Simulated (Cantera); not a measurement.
Charge: 1 mol SiC, 0.74 mol CO2, 270 mol N2, at 0.0290 bar.

Cantera equilibrium calculation (NASA polynomials, part measured and part estimated; ideal gas, pure solids and liquids). Candidate condensed phases: C, Si, SiC, SiO2, Si2N2O, Si3N4; 34 gas species. N2 is the only nitrogen source here; it is nearly inert below about 1500 K, so the nitride shown seldom forms there in practice. Mutual solubility and eutectic melting of coexisting phases are not modelled. Rates play no part.

x: gas mole fraction; n: condensed amount in mol.

```tsv
T (°C)	x N2	x CO	x SiO	x Si	x SiN	n C(graphite)	n Si2N2O(s)	n SiC(s)
1000	0.996	0.00362	1.81e-8	<1e-12	<1e-12	0.760	0.500	0
1100	0.996	0.00362	___	___	1.79e-12	0.760	0.500	0
1200	0.996	0.00362	3.76e-6	7.34e-10	1.80e-10	0.761	0.499	0
1300	0.995	0.00453	5.21e-5	3.80e-8	6.16e-9	0	0.237	0.511
1400	0.995	0.00436	___	___	1.27e-7	0	___	___
1500	0.995	0.00410	0.00136	1.25e-5	1.02e-6	0	0	0.628
1600	0.994	0.00413	0.00132	6.93e-5	4.24e-6	0	0	0.619
```

Question: Fill in the missing entries.

Answer: 
- 1100, x SiO: 3.18e-7
- 1100, x Si: 4.55e-12
- 1400, x SiO: 0.000563
- 1400, x Si: 1.13e-6
- 1400, n Si2N2O(s): 0.145
- 1400, n SiC(s): 0.557
